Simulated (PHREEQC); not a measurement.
Part of a PHREEQC output (ion-association model, phreeqc.dat) (species under 1e-09 mol/kgw left out):

```
Initial solution 1.

-----------------------------Solution composition------------------------------

	Elements           Molality       Moles

	C(4)              3.383e-02   3.383e-02  Equilibrium with CO2(g)
	F                 5.707e-02   5.707e-02
	K                 6.600e-05   6.600e-05

----------------------------Description of solution----------------------------

                                       pH  =   2.204      Charge balance
                                       pe  =   4.000
    Specific Conductance (µS/cm,  25°C)  = 2526
                        Density (g/cm³)  =   0.99788
                               Volume (L)  =   1.00476
                        Activity of water  =   0.998
                 Ionic strength (mol/kgw)  =   6.824e-03
                       Mass of water (kg)  =   1.000e+00
                 Total alkalinity (eq/kg)  =  -5.700e-02
                       Total CO2 (mol/kg)  =   3.383e-02
                       Temperature (°C)  =  25.00
                  Electrical balance (eq)  =  -1.221e-17
 Percent error, 100*(Cat-|An|)/(Cat+|An|)  =  -0.00
                               Iterations  =  12
                                  Total H  = 1.110694e+02
                                  Total O  = 5.557388e+01

----------------------------Distribution of species----------------------------

                                               Log       Log       Log    mole V
   Species          Molality    Activity  Molality  Activity     Gamma  cm³/mol

   H+              6.758e-03   6.251e-03    -2.170    -2.204    -0.034      0.00
   H2O             5.551e+01   9.984e-01     1.744    -0.001     0.000     18.07
C(4)          3.383e-02
   CO2             3.379e-02   3.384e-02    -1.471    -1.471     0.001     34.43
   (CO2)2          2.099e-05   2.102e-05    -4.678    -4.677     0.001     68.87
   HCO3-           2.616e-06   2.404e-06    -5.582    -5.619    -0.037     24.75
F             5.707e-02
   HF              4.916e-02   4.924e-02    -1.308    -1.308     0.001     12.50
   F-              5.739e-03   5.252e-03    -2.241    -2.280    -0.038     -1.27
   HF2-            1.083e-03   9.923e-04    -2.965    -3.003    -0.038     22.11
K             6.600e-05
   K+              6.600e-05   6.042e-05    -4.180    -4.219    -0.038      9.05

------------------------------Saturation indices-------------------------------

  Phase               SI** log IAP   log K(298 K,   1 atm)

  CO2(g)           -0.00     -1.47   -1.47  CO2	 Pressure   1.0 atm, phi 0.994
  H2(g)           -12.46    -15.56   -3.10  H2
  H2O(g)           -1.50     -0.00    1.50  H2O
  O2(g)           -58.37    -61.27   -2.89  O2

**For a gas, SI = log10(fugacity). Fugacity = pressure * phi / 1 atm.
  For ideal gases, phi = 1.
```

### Question
What share of the F does its main species hold, and what mean charge does dissolved F carry?

### Answer
HF holds 86 % of the F; over all its species the charge per F is -0.12.

This is a speciation only: nothing precipitates in the calculation. Rows of some solids may be left out of the saturation table. The pe isn't typed and stays at its default of 4, so the indices of metals, sulfur and redox gases mean little. The printed conductance leaves out ions that have no diffusion coefficient in the database.
